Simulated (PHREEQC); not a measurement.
PHREEQC input (Pitzer model, pitzer.dat):

```
SOLUTION 1
  temp 92
  units mol/kgw
  pH 7 charge
  Cl 1.62
  K 1.2
  Mg 0.21
END
```

Output (species under 1e-12 mol/kgw left out):

```
Initial solution 1.

-----------------------------Solution composition------------------------------

	Elements           Molality       Moles

	Cl                1.620e+00   1.620e+00
	K                 1.200e+00   1.200e+00
	Mg                2.100e-01   2.100e-01

----------------------------Description of solution----------------------------

                                       pH  =   5.596      Charge balance
                                       pe  =   4.000
    Specific Conductance (µS/cm,  92°C)  = 324428
                        Density (g/cm³)  =   1.03030
                               Volume (L)  =   1.07683
                        Activity of water  =   0.951
                 Ionic strength (mol/kgw)  =   1.830e+00
                       Mass of water (kg)  =   1.000e+00
                 Total alkalinity (eq/kg)  =   2.232e-16
                       Temperature (°C)  =  92.00
                  Electrical balance (eq)  =   6.620e-14
 Percent error, 100*(Cat-|An|)/(Cat+|An|)  =   0.00
                               Iterations  =  11
                         Gamma iterations  =   4
                      Osmotic coefficient  =   0.91391
                         Density of water  =   0.96395
                                  Total H  = 1.110124e+02
                                  Total O  = 5.550622e+01

----------------------------Distribution of species----------------------------

                                                    MacInnes  MacInnes
                                MacInnes       Log       Log       Log    mole V
   Species          Molality    Activity  Molality  Activity     Gamma  cm³/mol

   H+              3.132e-06   2.535e-06    -5.504    -5.596    -0.092      0.00
   OH-             3.875e-07   1.601e-07    -6.412    -6.796    -0.384     -0.91
   H2O             5.551e+01   9.513e-01     1.744    -0.022     0.000     18.69
Cl            1.620e+00
   Cl-             1.620e+00   9.120e-01     0.210    -0.040    -0.250     18.80
K             1.200e+00
   K+              1.200e+00   6.875e-01     0.079    -0.163    -0.242     11.29
Mg            2.100e-01
   Mg+2            2.100e-01   3.338e-02    -0.678    -1.476    -0.799    -21.77
   MgOH+           2.745e-06   2.305e-06    -5.561    -5.637    -0.076     (0)

------------------------------Saturation indices-------------------------------

  Phase               SI** log IAP   log K(365 K,   1 atm)

  Bischofite       -5.46     -1.69    3.78  MgCl2:6H2O
  Brucite          -4.84    -15.07  -10.23  Mg(OH)2
  Carnallite       -6.13     -1.89    4.24  KMgCl3:6H2O
  H2O(g)           -0.15     -0.02    0.13  H2O
  MgCl2_2H2O      -11.60     -1.60   10.00  MgCl2:2H2O
  MgCl2_4H2O       -7.27     -1.64    5.63  MgCl2:4H2O
  Sylvite          -1.51     -0.20    1.31  KCl

**For a gas, SI = log10(fugacity). Fugacity = pressure * phi / 1 atm.
  For ideal gases, phi = 1.
```

No solid was allowed to form. Away from 25 °C the constants follow the database's enthalpies or fits; those with neither stay at their 25 °C values. Rows of some solids may be left out of the saturation table. The pe isn't typed and stays at its default of 4, so the indices of metals, sulfur and redox gases mean little. Solids whose constants lack an enthalpy keep their 25 °C log K in the table.
